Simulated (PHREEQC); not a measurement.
Solution (91 °C): 0.036 mol NH4HF2, 0.044 mol (NH4)2SiF6, 0.013 mol H3PO4 and 0.072 mol HCl per kg of water. It is in equilibrium with CO2 at log p = -1 (atm). Otherwise closed; pH follows from the charge balance.

All values are PHREEQC results (ion-association model, wateq4f.dat), not measurements.

No solid was allowed to form.

### Question
Estimate the pH.

### Answer
pH 1.53.

### Question
In which forms is F present?

### Answer
SiF6-2 78 %, HF 21 %, H2F2 0.6 % of the F.

Species that the database lacks are ignored. H3PO4, which wateq4f.dat lacks, is added to it with the constant of phreeqc.dat. Away from 25 °C the constants follow the database's enthalpies or fits; those with neither stay at their 25 °C values. SiF6-2 is the database's only silicon fluoride.
